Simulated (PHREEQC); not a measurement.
PHREEQC input (ion-association model, phreeqc.dat):

```
SOLUTION 1
  temp 83
  units mol/kgw
  pH 7 charge
  F 0.11
  P 0.43
  Na 0.86
  Cl 0.00087
  K 0.00087
END
```

Output (species under 1e-10 mol/kgw left out):

```
Initial solution 1.

-----------------------------Solution composition------------------------------

	Elements           Molality       Moles

	Cl                8.700e-04   8.700e-04
	F                 1.100e-01   1.100e-01
	K                 8.700e-04   8.700e-04
	Na                8.600e-01   8.600e-01
	P                 4.300e-01   4.300e-01

----------------------------Description of solution----------------------------

                                       pH  =   6.804      Charge balance
                                       pe  =   4.000
    Specific Conductance (µS/cm,  83°C)  = 99356
                        Density (g/cm³)  =   1.01437
                               Volume (L)  =   1.04825
                        Activity of water  =   0.977
                 Ionic strength (mol/kgw)  =   1.046e+00
                       Mass of water (kg)  =   1.000e+00
                 Total alkalinity (eq/kg)  =   3.200e-01
                       Temperature (°C)  =  83.00
                  Electrical balance (eq)  =  -9.433e-16
 Percent error, 100*(Cat-|An|)/(Cat+|An|)  =  -0.00
                               Iterations  =  10
                                  Total H  = 1.115524e+02
                                  Total O  = 5.722622e+01

----------------------------Distribution of species----------------------------

                                               Log       Log       Log    mole V
   Species          Molality    Activity  Molality  Activity     Gamma  cm³/mol

   OH-             3.379e-06   1.832e-06    -5.471    -5.737    -0.266     -2.02
   H+              2.180e-07   1.569e-07    -6.662    -6.804    -0.143      0.00
   H2O             5.551e+01   9.774e-01     1.744    -0.010     0.000     18.58
Cl            8.700e-04
   Cl-             8.700e-04   4.974e-04    -3.060    -3.303    -0.243     18.68
F             1.100e-01
   F-              9.696e-02   5.256e-02    -1.013    -1.279    -0.266     -1.21
   NaF             1.299e-02   1.653e-02    -1.886    -1.782     0.105      8.48
   HF              3.067e-05   3.903e-05    -4.513    -4.409     0.105     13.94
   HF2-            1.123e-05   8.711e-06    -4.950    -5.060    -0.110     23.83
K             8.700e-04
   K+              8.187e-04   4.602e-04    -3.087    -3.337    -0.250     10.90
   KHPO4-          5.128e-05   3.199e-05    -4.290    -4.495    -0.205     38.97
Na            8.600e-01
   Na+             7.861e-01   5.464e-01    -0.105    -0.262    -0.158      1.06
   NaHPO4-         6.088e-02   3.798e-02    -1.215    -1.420    -0.205    167.29
   NaF             1.299e-02   1.653e-02    -1.886    -1.782     0.105      8.48
P             4.300e-01
   HPO4-2          2.590e-01   3.565e-02    -0.587    -1.448    -0.861      8.96
   H2PO4-          1.100e-01   6.862e-02    -0.959    -1.164    -0.205     34.99
   NaHPO4-         6.088e-02   3.798e-02    -1.215    -1.420    -0.205    167.29
   KHPO4-          5.128e-05   3.199e-05    -4.290    -4.495    -0.205     38.97
   PO4-3           4.478e-05   2.703e-07    -4.349    -6.568    -2.219    -18.67
   H3PO4           2.223e-06   2.828e-06    -5.653    -5.549     0.105     49.13

------------------------------Saturation indices-------------------------------

  Phase               SI** log IAP   log K(356 K,   1 atm)

  H2(g)           -21.84    -24.97   -3.13  H2
  H2O(g)           -0.29     -0.01    0.28  H2O
  Halite           -5.17     -3.57    1.61  NaCl
  O2(g)           -23.68    -26.79   -3.11  O2
  Sylvite          -7.78     -6.64    1.14  KCl

**For a gas, SI = log10(fugacity). Fugacity = pressure * phi / 1 atm.
  For ideal gases, phi = 1.
```

No solid was allowed to form. Caution: at this ionic strength the ion-association model is outside its range; a Pitzer model would be the better tool where its parameters exist. Complexes and solids missing from the database can't appear. Away from 25 °C the constants follow the database's enthalpies or fits; those with neither stay at their 25 °C values. Rows of some solids may be left out of the saturation table. The pe isn't typed and stays at its default of 4, so the indices of metals, sulfur and redox gases mean little. The printed conductance leaves out ions that have no diffusion coefficient in the database. Solids whose constants lack an enthalpy keep their 25 °C log K in the table.
